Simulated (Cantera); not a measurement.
# Adiabatic ignition

An adiabatic, constant-volume homogeneous reactor starts with CH₃OH : O₂ : N₂ : H₂O = 1 : 4.29 : 16.1 : 0.51 (molar parts), equivalence ratio 0.35, at 1425 K and 500000 Pa.

Computed with Cantera and GRI-Mech 3.0 (53 species, 325 reactions). GRI-Mech 3.0 was tuned for natural gas; its chemistry of methanol as a main component is partial and can be far from experiment.

```tsv
t (s)	T (K)	P (bar)	x CH₃OH	x O₂	x H₂O	x CH₂CO	x H₂O₂
7.00e-6	1425	5.00	0.0456	0.196	0.0233	<1e-12	1.12e-7
1.66e-5	1425	5.00	0.0456	0.196	0.0233	2.05e-12	9.87e-7
3.94e-5	1425	5.00	0.0453	0.196	0.0234	1.47e-11	8.40e-6
9.36e-5	1437	5.05	0.0415	0.193	0.0260	4.32e-10	0.000172
0.000222	2380	8.56	<1e-12	0.123	0.109	<1e-12	6.01e-7
0.000528	2380	8.56	<1e-12	0.123	0.109	<1e-12	6.00e-7
0.00125	2378	8.56	<1e-12	0.123	0.109	<1e-12	5.97e-7
0.00297	2375	8.54	<1e-12	0.122	0.109	<1e-12	5.91e-7
0.00706	2369	8.52	<1e-12	0.121	0.109	<1e-12	5.78e-7
0.0168	2359	8.49	<1e-12	0.119	0.109	<1e-12	5.60e-7
0.0398	2352	8.46	<1e-12	0.117	0.109	<1e-12	5.47e-7
0.0945	2350	8.45	<1e-12	0.117	0.109	<1e-12	5.44e-7
0.224	2350	8.45	<1e-12	0.117	0.109	<1e-12	5.44e-7
0.532	2350	8.45	<1e-12	0.117	0.109	<1e-12	5.44e-7
1.26	2350	8.45	<1e-12	0.117	0.109	<1e-12	5.44e-7
3.00	2350	8.45	<1e-12	0.117	0.109	<1e-12	5.44e-7
```
x: mole fraction; the columns are a selection and need not sum to one.

```yaml
time_of_steepest_temperature_rise: 0.137 ms
temperature at 3.00 s: 2350 K
equilibrium_temperature: 2350 K
x(CH₃OH) at 3.00 s: <1e-12 (gas-phase equilibrium <1e-12)
x(O₂) at 3.00 s: 0.117 (gas-phase equilibrium 0.117)
x(H₂O) at 3.00 s: 0.109 (gas-phase equilibrium 0.109)
```
